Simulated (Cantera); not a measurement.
# Reactions in the system Al-Cl-H-N

Standard-state values (1 bar) from the NASA 1993 polynomials, evaluated with Cantera. Values are per mole of reaction as written; species without (g) are pure solids or liquids, kept so even where they would boil at 1 bar.

3 N2(g) + 2 AlCl3(g) + 12 H2(g) = 6 NH4Cl + 2 Al

```tsv
T (K)	ΔH° (kJ)	ΔS° (J/K)	ΔG° (kJ)	log10 K
300	-718.2	-2145.6	-74.5	12.97
475	-685.3	-2071.1	298.5	-32.83
500	-685.5	-2071.6	350.3	-36.59
525	-685.3	-2071.2	402.1	-40.00
550	-684.7	-2070.1	453.8	-43.10
575	-683.7	-2068.2	505.6	-45.93
600	-682.2	-2065.8	557.2	-48.51
625	-680.4	-2062.8	608.9	-50.88
650	-678.2	-2059.3	660.4	-53.07
675	-675.5	-2055.3	711.8	-55.08
700	-672.5	-2050.9	763.1	-56.95
725	-669.0	-2046.0	814.4	-58.67
```
